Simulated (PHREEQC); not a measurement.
**Polishing slurry liquid**

Dissolve 0.078 mol/kgw TMAH and 0.012 mol/kgw KH2PO4 at 30 °C. Closed to the air; pH follows from the charge balance.

Computed with PHREEQC (ion-association model, wateq4f.dat).

Each row changes one thing in this solution. Precipitation was switched off in this run.

| case | pH | ionic strength (mol/kgw) |
|---|---|---|
| as made | 12.46 | 0.122 |
| TMAH from 0.078 to 0.39 mol/kgw | 13.22 | 0.438 |
| TMAH from 0.078 to 0.0156 mol/kgw | 11.07 | 0.0424 |
| KH2PO4 replaced by K2SiO3 at the same molality | 12.65 | 0.107 |
| TMAH replaced by (CH3)4NF at the same molality | 5.46 | 0.0904 |
| KH2PO4 left out | 12.62 | 0.0780 |
| diluted 10-fold with water | 11.59 | 0.0108 |

(CH3)4N+ isn't in the database: it is added as a free cation with an ion size of 4 Å. H3PO4, which wateq4f.dat lacks, is added to it with the constant of phreeqc.dat.
